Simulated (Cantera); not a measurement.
A perfectly stirred reactor is fed with 0.436 % C₂H₆, 0.515 % O₂, 99.0 % N₂, equivalence ratio 3.0, at 3750 Torr; it is held at 923 K, and followed from long to short residence time.

Detailed kinetics in Cantera: GRI-Mech 3.0 (53 species, 325 reactions).

Question: Predict: x(C₂H₆) at τ = 2.20 s; x(O₂) at τ = 2.20 s; x(N₂O) at τ = 2.20 s; x(H₂) at τ = 2.20 s; x(C₂H₆) at τ = 0.120 s; x(O₂) at τ = 0.120 s; x(H₂) at τ = 0.120 s.

Answer: 
```json
{
 "x(C₂H₆) at τ = 2.20 s": "0.000772",
 "x(O₂) at τ = 2.20 s": "0.000326",
 "x(N₂O) at τ = 2.20 s": "2.18e-9",
 "x(H₂) at τ = 2.20 s": "0.00190",
 "x(C₂H₆) at τ = 0.120 s": "0.00436",
 "x(O₂) at τ = 0.120 s": "0.00515",
 "x(H₂) at τ = 0.120 s": "8.16e-9"
}
```
